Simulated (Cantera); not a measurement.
Adiabatic ignition

An adiabatic, constant-volume homogeneous reactor starts with 4.68 % C₂H₄, 20.1 % O₂, 75.3 % N₂, equivalence ratio 0.70, at 1650 K and 1000000 Pa.

Model: GRI-Mech 3.0 (53 species, 325 reactions), integrated in Cantera. GRI-Mech 3.0 was tuned for natural gas; its chemistry of ethylene as a main component is partial and can be far from experiment. Above 3000 K some thermodynamic fits are extrapolated.

| t (s) | T (K) | P (bar) | x C₂H₄ | x O₂ | x O | x C₂H₆ | x NO | x OH | x H₂O₂ |
|---|---|---|---|---|---|---|---|---|---|
| 3.00e-6 | 2643 | 17.0 | 5.40e-11 | 0.0823 | 0.0163 | <1e-12 | 4.71e-5 | 0.0197 | 1.03e-6 |
| 9.11e-6 | 3103 | 19.3 | <1e-12 | 0.0639 | 0.00927 | <1e-12 | 0.00338 | 0.0203 | 1.67e-6 |
| 2.77e-5 | 3091 | 19.3 | <1e-12 | 0.0600 | 0.00862 | <1e-12 | 0.0119 | 0.0195 | 1.60e-6 |
| 8.40e-5 | 3075 | 19.1 | <1e-12 | 0.0553 | 0.00787 | <1e-12 | 0.0223 | 0.0186 | 1.51e-6 |
| 0.000255 | 3071 | 19.1 | <1e-12 | 0.0540 | 0.00767 | <1e-12 | 0.0252 | 0.0183 | 1.49e-6 |
| 0.000775 | 3070 | 19.1 | <1e-12 | 0.0540 | 0.00767 | <1e-12 | 0.0253 | 0.0183 | 1.49e-6 |
| 0.00235 | 3070 | 19.1 | <1e-12 | 0.0540 | 0.00767 | <1e-12 | 0.0253 | 0.0183 | 1.49e-6 |
| 0.00714 | 3070 | 19.1 | <1e-12 | 0.0540 | 0.00767 | <1e-12 | 0.0253 | 0.0183 | 1.49e-6 |
| 0.0217 | 3070 | 19.1 | <1e-12 | 0.0540 | 0.00767 | <1e-12 | 0.0253 | 0.0183 | 1.49e-6 |
| 0.0659 | 3070 | 19.1 | <1e-12 | 0.0540 | 0.00767 | <1e-12 | 0.0253 | 0.0183 | 1.49e-6 |
| 0.200 | 3070 | 19.1 | <1e-12 | 0.0540 | 0.00767 | <1e-12 | 0.0253 | 0.0183 | 1.49e-6 |
x: mole fraction; the columns are a selection and need not sum to one.

- time of steepest temperature rise: 2.75 µs
- temperature at 0.200 s: 3070 K
- equilibrium temperature: 3070 K
- x(C₂H₄) at 0.200 s: <1e-12 (gas-phase equilibrium <1e-12)
- x(O₂) at 0.200 s: 0.0540 (gas-phase equilibrium 0.0540)
- x(O) at 0.200 s: 0.00767 (gas-phase equilibrium 0.00767)
